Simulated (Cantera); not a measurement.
What does this Cantera script print?

```python
import numpy as np
import cantera as ct

gas = ct.Solution("gri30.yaml")
gas.TPX = 575, 110000, {'C3H8': 1, 'O2': 11.4, 'N2': 42.7}
inlet = ct.Reservoir(gas, clone=True)
gas.equilibrate("HP")  # start burning
reactor = ct.IdealGasConstPressureReactor(gas, energy="on", clone=False)
exhaust = ct.Reservoir(gas, clone=True)
tau = [0.4, 0.098, 0.024, 0.0057, 0.0014, 0.00033, 8.1e-05, 1.9e-05, 4.7e-06][0]
for a, b in ((inlet, reactor), (reactor, exhaust)):
    ct.MassFlowController(a, b, mdot=lambda t: reactor.mass / tau)
net = ct.ReactorNet([reactor])
show = ['C3H8', 'O2', 'CH2CO', 'CO', 'CH3', 'H2O2', 'CH2O']

rows = []
print(f"{'tau/s':>10s}{'T/K':>9s}" + "".join(f"{s:>11s}" for s in show))
for tau in [0.4, 0.098, 0.024, 0.0057, 0.0014, 0.00033, 8.1e-05, 1.9e-05, 4.7e-06]:
    net.initial_time = 0.0
    net.advance(30 * tau)
    before = gas.X
    net.advance(40 * tau)
    drift = np.max(np.abs(gas.X - before) / (gas.X + 1e-9))
    rows.append([gas.T, *gas[show].X, drift])
    print(f"{tau:10.3e}{gas.T:9.1f}" + "".join(f"{x:11.3e}" for x in gas[show].X))
```

Output:

```
     tau/s      T/K       C3H8         O2      CH2CO         CO        CH3       H2O2       CH2O
 4.000e-01   1610.4  6.335e-07  1.140e-01  1.290e-06  1.263e-04  4.497e-07  5.164e-08  3.466e-07
 9.800e-02   1607.0  1.656e-06  1.140e-01  3.188e-06  3.268e-04  1.086e-06  9.746e-08  9.387e-07
 2.400e-02   1599.4  4.082e-06  1.142e-01  7.498e-06  8.464e-04  2.484e-06  1.788e-07  2.572e-06
 5.700e-03   1581.3  1.005e-05  1.146e-01  1.697e-05  2.245e-03  5.668e-06  3.254e-07  7.361e-06
 1.400e-03   1539.9  2.664e-05  1.162e-01  3.684e-05  5.935e-03  1.374e-05  6.017e-07  2.209e-05
 3.300e-04   1410.9  1.527e-04  1.246e-01  1.342e-04  1.883e-02  6.415e-05  1.824e-06  1.095e-04
 8.100e-05    575.0  1.815e-02  2.069e-01  5.428e-18  2.933e-16  1.926e-19  6.247e-19  1.969e-17
 1.900e-05    575.0  1.815e-02  2.069e-01  4.167e-21  2.252e-19  1.181e-21  4.882e-22  1.511e-20
 4.700e-06    575.0  1.815e-02  2.069e-01  2.623e-22  1.417e-20  1.474e-22  3.131e-23  9.513e-22
```

Computed with Cantera and GRI-Mech 3.0 (53 species, 325 reactions). GRI-Mech 3.0 was tuned for natural gas; its chemistry of propane as a main component is partial and can be far from experiment.
